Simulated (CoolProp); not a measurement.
A single-stage vapour-compression cycle with the fluid: evaporating at 303.15 K (dew point), condensing at 342.15 K (bubble point), superheat 5 K, subcooling 8 K, compressor efficiency 0.7, no pressure losses. The same conditions are run with several fluids, on thermodynamics alone (safety and materials aside).

Values from CoolProp's reference Helmholtz-energy equation of state of each fluid (1-butene: Lemmon 2005; fluoroethane (R161): Wu 2012; R365MFC: Lemmon 2016; cyclopentane: Gedanitz 2015; n-hexane: Thol 2019; hydrogen sulfide: Lemmon 2006).

| fluid | cooling COP | pressure ratio | discharge temperature (K) | refrigerating effect (kJ/kg) | volumetric capacity (kJ/m³) |
|---|---|---|---|---|---|
| 1-butene | 4.80 | 2.72 | … | … | 2390 |
| fluoroethane (R161) | 4.48 | … | 367.5 | 263 | … |
| R365MFC | … | 3.73 | … | 154 | 637 |
| cyclopentane | 5.07 | … | 361.3 | 350 | 502 |
| n-hexane | 4.95 | 4.10 | 344.1 | 298 | … |
| hydrogen sulfide | 4.26 | 2.28 | 398.4 | 337 | 12500 |

Question: Fill in the missing entries.

Answer: 
- 1-butene, discharge temperature (K): 353.6
- 1-butene, refrigerating effect (kJ/kg): 288
- fluoroethane (R161), pressure ratio: 2.48
- fluoroethane (R161), volumetric capacity (kJ/m³): 6280
- R365MFC, cooling COP: 4.86
- R365MFC, discharge temperature (K): 342.9
- cyclopentane, pressure ratio: 3.62
- n-hexane, volumetric capacity (kJ/m³): 254
